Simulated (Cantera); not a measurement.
A perfectly stirred reactor is fed with 71.4 % CH4, 23.6 % CO2, 5.00 % N2, at 2.00 bar; it is held at 1873 K, and followed from long to short residence time.

Detailed kinetics in Cantera: GRI-Mech 3.0 (53 species, 325 reactions). GRI-Mech 3.0 stops at C3 and has no aromatics, soot or wall deposition, so with more carbon than oxygen in the feed, carbon stays in small species such as C2H2 where larger ones or solid carbon would form.

Predict: x(CH4) at τ = 4.50 s; x(CO2) at τ = 4.50 s; x(C2H4) at τ = 4.50 s; x(H2O) at τ = 4.50 s; x(CH4) at τ = 41.0 ms; x(CO2) at τ = 41.0 ms; x(C2H4) at τ = 41.0 ms; x(H2O) at τ = 41.0 ms.


| Quantity | Result |
|---|---|
| x(CH4) at τ = 4.50 s | 0.0120 |
| x(CO2) at τ = 4.50 s | 0.000203 |
| x(C2H4) at τ = 4.50 s | 0.00201 |
| x(H2O) at τ = 4.50 s | 0.00165 |
| x(CH4) at τ = 41.0 ms | 0.0481 |
| x(CO2) at τ = 41.0 ms | 0.0106 |
| x(C2H4) at τ = 41.0 ms | 0.00244 |
| x(H2O) at τ = 41.0 ms | 0.0642 |
